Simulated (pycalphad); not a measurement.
All values are pycalphad results on the COST 507 light-alloy database (1999) (1 atm), not direct measurements. The database dates from 1999; later assessments differ in places, in temperatures and in the compounds included. Phase fractions are per mole of atoms.

Problem. Give the equilibrium state of Mg-0.29Si-3.48Cu (at.%) at 427 °C.

Solution. 
```
T = 700.00 K, P = 101325 Pa, N = 1 mol of atoms
G = -29097 J/mol, H = 9705 J/mol, S = 55.43 J/(mol K)  (SER reference)
chemical potentials (J/mol): Mg -28001, Si -76009, Cu -55499
phase             fraction      x(Mg)      x(Si)      x(Cu)
HCP_A3              0.8875     0.9998   3.43e-07   0.000243
CUMG2               0.1038     0.6667       none     0.3333
MG2SI               0.0087     0.6667     0.3333       none
```

Problem. Give the equilibrium state of Mg-0.29Si-3.48Cu (at.%) at 527 °C.

Solution. HCP_A3, fraction 0.726, with <0.01 Si, 0.04 Cu at.%; LIQUID, fraction 0.274, with 1.1 Si, 12.6 Cu at.%.

Database names, with the compositions (at.%) that they take in these runs: CUMG2: Mg 67 Cu 33; MG2SI: Mg 67 Si 33. HCP_A3 is hcp. An entry "none" or "no" means that the model of the phase leaves that element out.
